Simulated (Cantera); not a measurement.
A closed system holds: 1 mol SiC, a varied amount of CO₂, 180 mol H₂, held at 2.20 Pa.

Equilibrium computed with Cantera from the NASA thermochemical tables; the gas is ideal and each condensed phase is pure. Candidate condensed phases: C, C₆H₆, C₇H₈, C₈H₁₈, H₂O, Si, SiC, SiO₂; 123 gas species. Mutual solubility and eutectic melting of coexisting phases are not modelled. The tables hold silica as quartz up to 1696 K and as liquid above; real silica turns to tridymite and cristobalite and melts near 1996 K. The numbers say what is thermodynamically allowed, not how fast it happens.

**Question.** What condenses at these points (T in °C, n(CO₂) in mol): (952, 2.1); (902, 1.7); (1002, 1.2); (1252, 2.1); (1252, 0.8); (752, 2.1); (902, 0.8); (752, 1.5)?

**Answer.** 
| T (°C) | n(CO₂) in mol | condensed phases | Si condensed (%) |
|---|---|---|---|
| 952 | 2.1 | SiO₂ | 10.0 |
| 902 | 1.7 | SiC + SiO₂ | 62.4 |
| 1002 | 1.2 | SiC | 40.0 |
| 1252 | 2.1 | gas only | 0.0 |
| 1252 | 0.8 | SiC | 59.2 |
| 752 | 2.1 | C + SiC + SiO₂ | 100.0 |
| 902 | 0.8 | SiC | 60.0 |
| 752 | 1.5 | SiC + SiO₂ | 100.0 |
